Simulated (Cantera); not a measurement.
An adiabatic, constant-volume homogeneous reactor starts with C2H4 : O2 : N2 = 1 : 3.66 : 13.8 (molar parts), at 1548 K and 5.00 bar. Integrator tolerance rtol = 1e-08.

Cantera simulation using GRI-Mech 3.0 (53 species, 325 reactions); the numbers are that mechanism's predictions, not measurements. GRI-Mech 3.0 was tuned for natural gas; its chemistry of ethylene as a main component is partial and can be far from experiment. Above 3000 K some thermodynamic fits are extrapolated.

Q: What does this change do: initial temperature 1548 to 1275 K?

A: 
| quantity | before | after |
|---|---|---|
| time of steepest temperature rise | 7.02 µs | 0.123 ms |
| temperature at 6.00 s | 3067 K | 2976 K |
| equilibrium temperature | 3067 K | 2976 K |
| x(C2H4) at 6.00 s | <1e-12 (gas-phase equilibrium <1e-12) | <1e-12 (gas-phase equilibrium <1e-12) |
| x(O2) at 6.00 s | 0.0398 (gas-phase equilibrium 0.0398) | 0.0380 (gas-phase equilibrium 0.0380) |
| x(CH3) at 6.00 s | <1e-12 (gas-phase equilibrium <1e-12) | <1e-12 (gas-phase equilibrium <1e-12) |
| x(NO2) at 6.00 s | 1.65e-5 (gas-phase equilibrium 1.65e-5) | 1.64e-5 (gas-phase equilibrium 1.64e-5) |
| x(C2H) at 6.00 s | <1e-12 (gas-phase equilibrium <1e-12) | <1e-12 (gas-phase equilibrium <1e-12) |

Q: What does this change do: initial temperature 1548 to 1025 K?

A: 
| quantity | before | after |
|---|---|---|
| time of steepest temperature rise | 7.02 µs | 76.0 ms |
| temperature at 6.00 s | 3067 K | 2889 K |
| equilibrium temperature | 3067 K | 2889 K |
| x(C2H4) at 6.00 s | <1e-12 (gas-phase equilibrium <1e-12) | <1e-12 (gas-phase equilibrium <1e-12) |
| x(O2) at 6.00 s | 0.0398 (gas-phase equilibrium 0.0398) | 0.0362 (gas-phase equilibrium 0.0362) |
| x(CH3) at 6.00 s | <1e-12 (gas-phase equilibrium <1e-12) | <1e-12 (gas-phase equilibrium <1e-12) |
| x(NO2) at 6.00 s | 1.65e-5 (gas-phase equilibrium 1.65e-5) | 1.64e-5 (gas-phase equilibrium 1.64e-5) |
| x(C2H) at 6.00 s | <1e-12 (gas-phase equilibrium <1e-12) | <1e-12 (gas-phase equilibrium <1e-12) |
